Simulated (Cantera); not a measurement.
A closed system holds: 1 mol CHF₃, 0.2 mol HCl, 1.4 mol H₂, held at 2825 K and 2200 Pa.

Cantera equilibrium calculation (NASA polynomials, part measured and part estimated; ideal gas, pure solids and liquids). Candidate condensed phases: C, C₆H₆, C₇H₈, C₈H₁₈; 118 gas species. Kinetics and transport are ignored.

Base state: HF 0.747, H 0.137, H₂ 0.0514, Cl 0.0326, HCl 0.0178, F 0.00876, C₃ 0.00195, C₂H₂ (acetylene) 0.00186 (mole fractions); condensed: C(graphite).

Q: What changes in the equilibrium state with this change: HCl from 0.2 to 0.011 mol?

A: 
```tsv
species	before	after
HF	0.747	0.803
H	0.137	0.131
H₂	0.0514	0.0473
Cl	0.0326	0.00196
HCl	0.0178	0.00103
C₂HCl	1.18e-5	6.79e-7
CF₂	2.55e-5	3.20e-5
C(graphite), mol	0.950	0.954
```
